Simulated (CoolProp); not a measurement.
The fluid at 340.6 K and 0.541 MPa is throttled through a valve to 0.334 MPa with no heat exchange. The same conditions are run with several fluids, on thermodynamics alone (safety and materials aside).

The numbers come from the reference Helmholtz-energy equation of state of each fluid (CH3F (R41): Lemmon 2006; R1234ze(E): Thol 2016; R407C: Lemmon 2003; ethylene: Smukala 2000; chlorine: Thol 2021) in CoolProp. Blends and air are pseudo-pure fits.

Q: Rank CH3F (R41), R1234ze(E), R407C, ethylene, chlorine by temperature change (K), highest first.

A: ethylene (-1.5), CH3F (R41) (-2.6), R407C (-2.8), R1234ze(E) (-3.0), chlorine (-4.5)

```csv
fluid,final density (kg/m³)
CH3F (R41),4.12
R1234ze(E),14.3
R407C,10.6
ethylene,3.37
chlorine,8.73
```
